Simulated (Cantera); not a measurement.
Predominance diagram of Fe at 1425 K against the partial pressures of O2 and H2O (log10, bar). Source: NASA polynomial tables (part measured, part estimated), evaluated in Cantera. Candidates: Fe(γ), FeO(s), Fe(OH)2(s), Fe(OH)3(s), Fe2O3(s), Fe3O4(s). Only these pure phases compete in this equilibrium. FeO: taken at fixed stoichiometry.

```
log p(H2O) \ log p(O2)
        columns: -29, -27.5, -25.9, -24.4, -22.9, -21.4, -19.8, -18.3, -16.8, -15.3, -13.7, -12.2, -10.7, -9.2, -7.6, -6.1, -4.6, -3.1, -1.5, 0
      0  A A A A A A A A A A B C C C D D D E E E
   -0.9  A A A A A A A A A B B C C C D D D E E E
   -1.9  A A A A A A A A B B B C C C D D D E E E
   -2.8  A A A A A A B B B B B C C C D D D E E E
   -3.7  A A A A A B B B B B B C C C D D D E E E
   -4.6  A A A A B B B B B B B C C C D D D E E E
   -5.6  A A A B B B B B B B B C C C D D D E E E
   -6.5  A A B B B B B B B B B C C C D D D E E E
   -7.4  B B B B B B B B B B B C C C D D D E E E
   -8.4  B B B B B B B B B B B C C C D D D E E E
   -9.3  B B B B B B B B B B B C C C D D D E E E
  -10.2  B B B B B B B B B B B C C C D D D E E E
  -11.1  B B B B B B B B B B B C C C D D D E E E
  -12.1  B B B B B B B B B B B C C C D D D E E E
    -13  B B B B B B B B B B B C C C D D D E E E
```

A: out of reach (another gas would pass 10 bar, or a non-metal would condense); B: Fe(γ); C: FeO(s); D: Fe3O4(s); E: Fe2O3(s).
